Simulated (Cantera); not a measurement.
# Stirred combustor or abatement burner

A perfectly stirred reactor is fed with C₂H₄ : O₂ : N₂ = 1 : 5.88 : 29.4 (molar parts), equivalence ratio 0.51, at 500000 Pa; it is adiabatic with a 675 K inlet, and is followed from long to short residence time, starting on the burning branch (τ in s: 0.031, 0.019, 0.011, 0.0064, 0.0038, 0.0022, 0.0013, 0.00077, 0.00046, 0.00027, 0.00016, 9.3e-05).

Computed with Cantera and GRI-Mech 3.0 (53 species, 325 reactions). GRI-Mech 3.0 was tuned for natural gas; its chemistry of ethylene as a main component is partial and can be far from experiment.

```tsv
τ (s)	T (K)	x C₂H₄	x O₂	x CH₂CO	x C₂H₂	x HO₂	x NO	x HCN
0.031	1700	8.60e-6	0.0794	5.23e-6	2.79e-6	2.48e-6	9.93e-6	3.36e-9
0.019	1698	1.16e-5	0.0795	7.29e-6	3.30e-6	3.38e-6	9.91e-6	4.26e-9
0.011	1695	1.62e-5	0.0796	1.05e-5	3.93e-6	4.78e-6	9.72e-6	5.41e-9
0.0064	1692	2.23e-5	0.0797	1.49e-5	4.61e-6	6.75e-6	9.24e-6	6.59e-9
0.0038	1687	3.03e-5	0.0799	2.09e-5	5.33e-6	9.40e-6	8.45e-6	7.67e-9
0.0022	1681	4.18e-5	0.0802	2.95e-5	6.16e-6	1.33e-5	7.38e-6	8.73e-9
0.0013	1672	5.72e-5	0.0806	4.10e-5	7.08e-6	1.85e-5	6.24e-6	9.84e-9
0.00077	1659	7.91e-5	0.0812	5.68e-5	8.16e-6	2.57e-5	5.13e-6	1.14e-8
0.00046	1641	0.000111	0.0821	7.86e-5	9.54e-6	3.56e-5	4.12e-6	1.38e-8
0.00027	1615	0.000165	0.0836	0.000112	1.16e-5	5.05e-5	3.13e-6	1.80e-8
0.00016	1576	0.000268	0.0859	0.000168	1.52e-5	7.38e-5	2.12e-6	2.45e-8
9.3e-5	1484	0.000713	0.0923	0.000362	2.99e-5	0.000141	6.32e-7	2.92e-8
```
x: mole fraction; the columns are a selection and need not sum to one.
